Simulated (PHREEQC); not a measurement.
**Phosphoric acid bath: speciation**

Dissolve 0.16 mol H3PO4 and 1.6e-06 mol H4SiO4 per kg of water at 15 °C. Closed to the air; pH follows from the charge balance.

Computed with PHREEQC (ion-association model, phreeqc.dat).

**Question.** Give the saturation index SI = log(IAP/K) of Quartz (SiO2), SiO2(a) (SiO2), Chalcedony (SiO2), before anything precipitates. Which could form?

**Answer.** Quartz -1.66; SiO2(a) -2.99; Chalcedony -2.12. All of them are undersaturated. (pH 1.50.)
